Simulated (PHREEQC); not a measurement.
Synthetic water in mg/kgw, 47 °C, pH 5.89, pe 0.9:

```tsv
constituent	mg/kgw
Na	0.0751
K	0.048
Ca	0.053
Mg	0.00497
Cl	0.0951
S(6) as SO4	0.0575
Alkalinity as HCO3	0.221
Sr	0.000164
Ba	0.00593
Fe(2)	0.000188
Si as SiO2	0.000206
```

Valence states are taken as typed.

Equilibrium calculation in PHREEQC: ion-association model, phreeqc.dat.

**Question.** Give the saturation index SI = log(IAP/K) of Quartz (SiO2), Barite (BaSO4), before anything precipitates. Which could form?

**Answer.** Quartz -4.79; Barite -3.94. All of them are undersaturated. (pH 5.89.)

Constants without temperature data keep their 25 °C values here.
